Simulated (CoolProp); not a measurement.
The fluid at 298.15 K and 12.5 MPa flows at 21 m/s in a round tube of 20 mm bore and 1.5 µm roughness, fully developed (64/Re and Nu = 3.66 if laminar; Colebrook and Gnielinski if turbulent). The same conditions are run with several fluids, on thermodynamics alone (safety and materials aside).

Computed with CoolProp (reference Helmholtz-energy equation of state of each fluid (R236FA: Pan 2012; toluene: Lemmon 2006; ethane: Bücker 2006; R123: Younglove 1994; n-dodecane: Lemmon 2004)).

```tsv
fluid	Reynolds number	Darcy friction factor	pressure drop (Pa/m)	heat-transfer coefficient (W/(m² K))	mass flow (kg/h)
R236FA	1680000	0.0125	194000	27300	33500
toluene	599000	0.0138	133000	21100	20700
ethane	2880000	0.0121	53000	31000	9450
R123	1290000	0.0128	211000	23100	35500
n-dodecane	201000	0.0162	135000	13300	17900
```

Transport values come from each fluid's own correlations; those of R236FA are estimates that may be off by 10 % or more.
